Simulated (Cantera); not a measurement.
Cantera run, input and output.

```python
import numpy as np
import cantera as ct

gas = ct.Solution("gri30.yaml")
gas.TPX = 723, 1100000, {'C2H4': 1, 'O2': 2.31, 'N2': 25.4}
inlet = ct.Reservoir(gas, clone=True)
gas.equilibrate("HP")  # start burning
reactor = ct.IdealGasConstPressureReactor(gas, energy="on", clone=False)
exhaust = ct.Reservoir(gas, clone=True)
tau = [0.03, 0.018, 0.01, 0.0061, 0.0036, 0.0021, 0.0012, 0.00072, 0.00042, 0.00025, 0.00014, 8.5e-05, 5e-05][0]
for a, b in ((inlet, reactor), (reactor, exhaust)):
    ct.MassFlowController(a, b, mdot=lambda t: reactor.mass / tau)
net = ct.ReactorNet([reactor])
show = ['C2H4', 'O2', 'OH', 'CH4', 'CO', 'H2O2']

rows = []
print(f"{'tau/s':>10s}{'T/K':>9s}" + "".join(f"{s:>11s}" for s in show))
for tau in [0.03, 0.018, 0.01, 0.0061, 0.0036, 0.0021, 0.0012, 0.00072, 0.00042, 0.00025, 0.00014, 8.5e-05, 5e-05]:
    net.initial_time = 0.0
    net.advance(30 * tau)
    before = gas.X
    net.advance(40 * tau)
    drift = np.max(np.abs(gas.X - before) / (gas.X + 1e-9))
    rows.append([gas.T, *gas[show].X, drift])
    print(f"{tau:10.3e}{gas.T:9.1f}" + "".join(f"{x:11.3e}" for x in gas[show].X))
```

Output:

```
     tau/s      T/K       C2H4         O2         OH        CH4         CO       H2O2
 3.000e-02   1645.5  1.600e-04  9.577e-04  5.811e-06  7.503e-04  2.588e-02  1.922e-08
 1.800e-02   1641.6  2.008e-04  1.213e-03  7.633e-06  7.128e-04  2.632e-02  2.891e-08
 1.000e-02   1636.0  2.602e-04  1.587e-03  1.050e-05  6.802e-04  2.704e-02  4.547e-08
 6.100e-03   1630.0  3.238e-04  1.990e-03  1.376e-05  6.643e-04  2.783e-02  6.564e-08
 3.600e-03   1621.9  4.107e-04  2.545e-03  1.834e-05  6.618e-04  2.887e-02  9.603e-08
 2.100e-03   1610.9  5.295e-04  3.304e-03  2.446e-05  6.784e-04  3.019e-02  1.410e-07
 1.200e-03   1595.1  7.057e-04  4.425e-03  3.242e-05  7.246e-04  3.190e-02  2.129e-07
 7.200e-04   1573.4  9.569e-04  5.996e-03  4.051e-05  8.099e-04  3.389e-02  3.281e-07
 4.200e-04   1532.3  1.476e-03  9.060e-03  4.666e-05  1.003e-03  3.677e-02  6.499e-07
 2.500e-04   1386.3  4.290e-03  2.062e-02  3.373e-05  1.482e-03  3.970e-02  8.873e-06
 1.400e-04    723.0  3.483e-02  8.046e-02  7.267e-25  2.808e-18  8.876e-17  1.949e-18
 8.500e-05    723.0  3.483e-02  8.046e-02  2.587e-26  1.514e-20  4.787e-19  1.051e-20
 5.000e-05    723.0  3.483e-02  8.046e-02  2.102e-26  9.565e-22  3.024e-20  6.639e-22
```

Model: GRI-Mech 3.0 (53 species, 325 reactions), integrated in Cantera. GRI-Mech 3.0 was tuned for natural gas; its chemistry of ethylene as a main component is partial and can be far from experiment.
